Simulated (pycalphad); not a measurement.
**Effect of V content in Ti-Si-V**

CALPHAD calculation (pycalphad, COST 507 light-alloy database (1999)), 1 atm. These are 1990s assessments: newer ones move some temperatures and phases. The system is extrapolated from its subsystems; higher-order compounds may be missing. Amounts are mole fractions of atoms. Kinetics are ignored, which matters at the lower temperatures.

| alloy | liquidus (°C) | first solid | solidus (°C) | phases at 277 °C |
|---|---|---|---|---|
| Ti-12.19Si-3.4V (at.%) | 1353 | bcc | 1336 | SITI3 0.48, hcp 0.48, bcc 0.04 |
| Ti-12.19Si-6.79V (at.%) | 1343 | bcc | 1336 | SITI3 0.48, hcp 0.44, bcc 0.07 |
| Ti-12.19Si-10.18V (at.%) | 1342 | SI3TI5 | 1339 | SITI3 0.48, hcp 0.40, bcc 0.11 |
| Ti-12.19Si-13.58V (at.%) | 1358 | SI3TI5 | 1343 | SITI3 0.48, hcp 0.36, bcc 0.15 |

Database names, with the compositions (at.%) that they take in these runs: SI3TI5: Ti 63 Si 36; SITI3: Ti 75 Si 25.
